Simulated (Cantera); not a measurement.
A Cantera script and what it prints.

```python
import numpy as np
import cantera as ct

gas_names = """
    N NO NO2 NO3 N2 N2O O O2 O3 Ti TiO TiO2
""".split()
cond_names = """
    Ti(a) Ti(b) Ti(L) TiN(s) TiN(L) TiO(a) TiO(b) TiO(L) TiO2(ru) TiO2(L) Ti2O3(a) Ti2O3(b) Ti2O3(L)
    Ti3O5(a) Ti3O5(b) Ti3O5(L) Ti4O7(s) Ti4O7(L)
""".split()


# ... load() reads the species with a 1 bar reference pressure and builds the phases ...
atoms = {
    'Ti': {'Ti': 1},
    'O2': {'O': 2},
    'N2': {'N': 2},
}
top_T = {}  # K; cautious upper limits of use, not melting points


# ... equilibrate(T, P, feed) seeds the gas with the atoms and calls Mixture.equilibrate('TP', solver="vcs", rtol=1e-11, max_steps=5000) ...
results = []
feed = {'Ti': 1, 'O2': 0.073, 'N2': 4}  # mol
P = 51000  # Pa
for T in [698, 748, 798, 848, 898, 948, 998, 1048, 1098, 1148, 1198, 1248, 1298, 1348]:
    mix = equilibrate(T, P, feed)
    results.append((T, P, feed, dict(zip(mix.species_names, mix.species_moles))))

top = {s: max(r[3][s] / sum(r[3][g] for g in gas_names) for r in results) for s in gas_names}
cols = sorted((s for s in top if top[s] > 1e-06), key=lambda s: -top[s])[:9]
seen = [c for c in cond_names if any(r[3].get(c, 0) > 1e-12 for r in results)]
print("log10 of partial pressures in bar; condensed amounts in mol")
print(f"{'T/K':>10s}" + "".join(f"{s[:9]:>10s}" for s in cols + seen))
for T, P, feed, n in results:
    ng = sum(n[g] for g in gas_names)
    print(f"{T:10.4g}" + "".join(f"{np.log10(max(n[s] / ng * P / 1e5, 1e-99)):10.3f}" for s in cols)
          + "".join(f"{n.get(c, 0):10.4g}" for c in seen))
```

Result:

```
log10 of partial pressures in bar; condensed amounts in mol
       T/K        N2    TiN(s)  TiO2(ru)  Ti4O7(s)
       698    -0.292     0.927     0.073         0
       748    -0.292     0.927     0.073         0
       798    -0.292     0.927     0.073         0
       848    -0.292     0.927     0.073         0
       898    -0.292     0.927     0.073         0
       948    -0.292     0.927     0.073         0
       998    -0.292     0.927     0.073         0
      1048    -0.292     0.927     0.073         0
      1098    -0.292     0.927     0.073         0
      1148    -0.292     0.927     0.073         0
      1198    -0.292    0.9166         0   0.02086
      1248    -0.292    0.9166         0   0.02086
      1298    -0.292    0.9166         0   0.02086
      1348    -0.292    0.9166         0   0.02086
```

Method: chemical equilibrium by Gibbs-energy minimisation in Cantera with the NASA 1993 tables (ideal gas, pure condensed phases). Mutual solubility and eutectic melting of coexisting phases are not modelled. TiN: taken at fixed stoichiometry. Condensed phases not in the tables: Magnéli phases beyond Ti4O7.
